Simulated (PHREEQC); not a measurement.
Dissolve 0.00016 mol Fe2(SO4)3, 0.00037 mol LiCl and 0.00055 mol LiOH per kg of water at 20 °C. Closed to the air; pH follows from the charge balance.

Computed with PHREEQC (ion-association model, phreeqc.dat).

### Question
Give the saturation index SI = log(IAP/K) of Fe(OH)3(a) (Fe(OH)3), Goethite (FeOOH), before anything precipitates. Which could form?

### Answer
Fe(OH)3(a) +1.82; Goethite +7.53. Supersaturated: Fe(OH)3(a), Goethite. (pH 4.41.)

A positive SI says that a solid can form, not how fast.
